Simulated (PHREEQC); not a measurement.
Part of a PHREEQC output (ion-association model, wateq4f.dat) (species under 1e-09 mol/kgw left out):

```
Initial solution 1.

-----------------------------Solution composition------------------------------

	Elements           Molality       Moles

	F                 1.436e-03   1.436e-03
	N(-3)             6.800e-05   6.800e-05

----------------------------Description of solution----------------------------

                                       pH  =   3.390      Charge balance
                                       pe  =   4.000
                        Activity of water  =   1.000
                 Ionic strength (mol/kgw)  =   4.866e-04
                       Mass of water (kg)  =   1.000e+00
                 Total alkalinity (eq/kg)  =  -1.368e-03
                       Temperature (°C)  =  85.00
                  Electrical balance (eq)  =  -1.420e-19
 Percent error, 100*(Cat-|An|)/(Cat+|An|)  =  -0.00
                               Iterations  =   8
                                  Total H  = 1.110141e+02
                                  Total O  = 5.550622e+01

----------------------------Distribution of species----------------------------

                                               Log       Log       Log    mole V
   Species          Molality    Activity  Molality  Activity     Gamma  cm³/mol

   H+              4.186e-04   4.072e-04    -3.378    -3.390    -0.012      0.00
   H2O             5.551e+01   1.000e+00     1.744    -0.000     0.000     18.60
F             1.436e-03
   HF              9.471e-04   9.472e-04    -3.024    -3.024     0.000     (0)
   F-              4.846e-04   4.709e-04    -3.315    -3.327    -0.012     (0)
   HF2-            1.936e-06   1.881e-06    -5.713    -5.726    -0.012     (0)
   H2F2            2.155e-07   2.156e-07    -6.666    -6.666     0.000     (0)
N(-3)         6.800e-05
   NH4+            6.800e-05   6.608e-05    -4.168    -4.180    -0.012     (0)
   NH3             3.062e-09   3.062e-09    -8.514    -8.514     0.000     (0)

------------------------------Saturation indices-------------------------------

  Phase               SI** log IAP   log K(358 K,   1 atm)

  H2(g)           -14.78    -18.15   -3.37  H2
  H2O(g)           -0.22     -0.00    0.22  H2O
  NH3(g)           -9.28     -8.51    0.77  NH3
  O2(g)           -36.86    -39.97   -3.11  O2

**For a gas, SI = log10(fugacity). Fugacity = pressure * phi / 1 atm.
  For ideal gases, phi = 1.
```

What share of the F does its main species hold, and what mean charge does dissolved F carry?

HF holds 66 % of the F; over all its species the charge per F is -0.34.

No solid was allowed to form. Constants without temperature data keep their 25 °C values here. Rows of some solids may be left out of the saturation table. The pe isn't typed and stays at its default of 4, so the indices of metals, sulfur and redox gases mean little. Solids whose constants lack an enthalpy keep their 25 °C log K in the table.
